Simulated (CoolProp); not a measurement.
A single-stage vapour-compression cycle with the fluid: evaporating at 206.15 K (dew point), condensing at 243.15 K (bubble point), superheat 10 K, subcooling 5 K, compressor efficiency 0.6, no pressure losses. The same conditions are run with several fluids, on thermodynamics alone (safety and materials aside).

Values from CoolProp's reference Helmholtz-energy equation of state of each fluid (C3F8 (R218): Lemmon 2006; C2F6 (R116): Lemmon 2006; R1234yf: Lemmon 2022; ethylene: Smukala 2000; propylene: Lemmon 2013; R13: Platzer 1990). The equations of Platzer and Polt are older, rougher fits.

**Question.** Rank C3F8 (R218), C2F6 (R116), R1234yf, ethylene, propylene, R13 by cooling COP, highest first.

**Answer.** R1234yf (2.99), propylene (2.96), C3F8 (R218) (2.92), R13 (2.83), C2F6 (R116) (2.78), ethylene (2.65)

| fluid | pressure ratio | discharge temperature (K) | refrigerating effect (kJ/kg) | volumetric capacity (kJ/m³) |
|---|---|---|---|---|
| C3F8 (R218) | 6.72 | 263.9 | 91.6 | 197 |
| C2F6 (R116) | 4.30 | 268.2 | 85.7 | 1240 |
| R1234yf | 7.29 | 288.6 | 169 | 147 |
| ethylene | 3.33 | 315.5 | 348 | 3490 |
| propylene | 5.54 | 314.4 | 402 | 365 |
| R13 | 4.08 | 292.8 | 117 | 1490 |
